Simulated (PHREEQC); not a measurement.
PHREEQC input (ion-association model, wateq4f.dat):

```
SOLUTION 1
  temp 25
  units mmol/kgw
  pH 7 charge
  Cl 40
  N(-3) 40
  C(4) 4
  Na 8
END
```

Output (species under 1e-12 mol/kgw left out):

```
Initial solution 1.

-----------------------------Solution composition------------------------------

	Elements           Molality       Moles

	C(4)              4.000e-03   4.000e-03
	Cl                4.000e-02   4.000e-02
	N(-3)             4.000e-02   4.000e-02
	Na                8.000e-03   8.000e-03

----------------------------Description of solution----------------------------

                                       pH  =   8.366      Charge balance
                                       pe  =   4.000
                        Activity of water  =   0.998
                 Ionic strength (mol/kgw)  =   4.410e-02
                       Mass of water (kg)  =   1.000e+00
                 Total alkalinity (eq/kg)  =   8.000e-03
                       Total CO2 (mol/kg)  =   4.000e-03
                       Temperature (°C)  =  25.00
                  Electrical balance (eq)  =   6.419e-14
 Percent error, 100*(Cat-|An|)/(Cat+|An|)  =   0.00
                               Iterations  =   6
                                  Total H  = 1.111724e+02
                                  Total O  = 5.551819e+01

----------------------------Distribution of species----------------------------

                                               Log       Log       Log    mole V
   Species          Molality    Activity  Molality  Activity     Gamma  cm³/mol

   OH-             2.830e-06   2.320e-06    -5.548    -5.634    -0.086     (0)
   H+              5.016e-09   4.308e-09    -8.300    -8.366    -0.066      0.00
   H2O             5.551e+01   9.984e-01     1.744    -0.001     0.000     18.07
C(4)          4.000e-03
   HCO3-           3.879e-03   3.241e-03    -2.411    -2.489    -0.078     (0)
   CO3-2           7.241e-05   3.529e-05    -4.140    -4.452    -0.312     (0)
   CO2             3.112e-05   3.144e-05    -4.507    -4.503     0.004     (0)
   NaHCO3          1.196e-05   1.208e-05    -4.922    -4.918     0.004     (0)
   NaCO3-          5.214e-06   4.357e-06    -5.283    -5.361    -0.078     (0)
Cl            4.000e-02
   Cl-             4.000e-02   3.284e-02    -1.398    -1.484    -0.086     (0)
N(-3)         4.000e-02
   NH4+            3.605e-02   2.986e-02    -1.443    -1.525    -0.082     (0)
   NH3             3.951e-03   3.951e-03    -2.403    -2.403     0.000     (0)
Na            8.000e-03
   Na+             7.983e-03   6.630e-03    -2.098    -2.178    -0.081     (0)
   NaHCO3          1.196e-05   1.208e-05    -4.922    -4.918     0.004     (0)
   NaCO3-          5.214e-06   4.357e-06    -5.283    -5.361    -0.078     (0)

------------------------------Saturation indices-------------------------------

  Phase               SI** log IAP   log K(298 K,   1 atm)

  CO2(g)           -3.03     -4.50   -1.47  CO2
  H2(g)           -24.73    -27.88   -3.15  H2
  H2O(g)           -1.51     -0.00    1.51  H2O
  Halite           -5.24     -3.66    1.58  NaCl
  Nahcolite        -4.12     -4.67   -0.55  NaHCO3
  Natron           -7.51     -8.82   -1.31  Na2CO3:10H2O
  NH3(g)           -4.17     -2.40    1.77  NH3
  O2(g)           -33.73    -36.62   -2.89  O2
  Thermonatrite    -8.94     -8.81    0.12  Na2CO3:H2O
  Trona           -12.68    -13.48   -0.80  NaHCO3:Na2CO3:2H2O

**For a gas, SI = log10(fugacity). Fugacity = pressure * phi / 1 atm.
  For ideal gases, phi = 1.
```

Precipitation was switched off in this run. Species that the database lacks are ignored. Rows of some solids may be left out of the saturation table. The pe isn't typed and stays at its default of 4, so the indices of metals, sulfur and redox gases mean little.
